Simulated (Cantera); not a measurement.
What does this Cantera script print?

```python
import numpy as np
import cantera as ct

gas_names = """
    O2 F2
""".split()
cond_names = """
    Mg(cr) MgF2(s) MgO(s)
""".split()


# ... load() reads the species with a 1 bar reference pressure and builds the phases ...
species = {s.name: s for s in load("nasa_gas.yaml", gas_names) + load("nasa_condensed.yaml", cond_names)}
T = 600
g = {n: (s.thermo.h(T) - T * s.thermo.s(T)) / (ct.gas_constant * T * np.log(10)) for n, s in species.items()}
valid = cond_names  # the entries whose range holds T


def stable(la, lb):
    # potentials (over RT ln 10) of the two non-metals from log10 p(O2) and log10 p(F2) in bar
    mu = {}
    mu["O"] = (g["O2"] + la) / 2
    mu["F"] = (g["F2"] + lb) / 2
    cost = {}
    for n in valid:
        c = species[n].composition
        cost[n] = (g[n] - sum(c.get(e, 0) * m for e, m in mu.items())) / c["Mg"]
    return min(cost, key=cost.get)


results = []
for lb in [1, -2.8, -6.6, -10.4, -14.1, -17.9, -21.7, -25.5, -29.3, -33.1, -36.9, -40.6, -44.4, -48.2, -52]:
    row = [stable(la, lb) for la in [-66, -61.2, -56.4, -51.6, -46.9, -42.1, -37.3, -32.5, -27.7, -22.9, -18.1, -13.4, -8.6, -3.8, 1]]
    results.append(row)
    print(f"{lb:6.1f}  " + " ".join(f"{valid.index(n):x}" for n in row))
print("key: " + ", ".join(f"{i:x} {n}" for i, n in enumerate(valid)))
```

Output:

```
   1.0  1 1 1 1 1 1 1 1 1 1 1 1 1 1 1
  -2.8  1 1 1 1 1 1 1 1 1 1 1 1 1 1 1
  -6.6  1 1 1 1 1 1 1 1 1 1 1 1 1 1 1
 -10.4  1 1 1 1 1 1 1 1 1 1 1 1 1 1 1
 -14.1  1 1 1 1 1 1 1 1 1 1 1 1 1 1 1
 -17.9  1 1 1 1 1 1 1 1 1 1 1 1 1 1 1
 -21.7  1 1 1 1 1 1 1 1 1 1 1 1 1 1 1
 -25.5  1 1 1 1 1 1 1 1 1 1 1 1 1 1 1
 -29.3  1 1 1 1 1 1 1 1 1 1 1 1 1 1 1
 -33.1  1 1 1 1 1 1 1 1 1 1 1 1 1 1 1
 -36.9  1 1 1 1 1 1 1 1 1 1 1 1 1 1 1
 -40.6  1 1 1 1 1 1 1 1 1 1 1 1 1 1 1
 -44.4  1 1 1 1 1 1 1 1 1 1 1 1 1 2 2
 -48.2  1 1 1 1 1 1 1 1 1 1 1 1 2 2 2
 -52.0  1 1 1 1 1 1 1 1 1 1 2 2 2 2 2
key: 0 Mg(cr), 1 MgF2(s), 2 MgO(s)
```

Cantera with NASA thermochemical tables; ideal gases at 1 bar, condensed phases pure. Not in the tables: oxide halides.
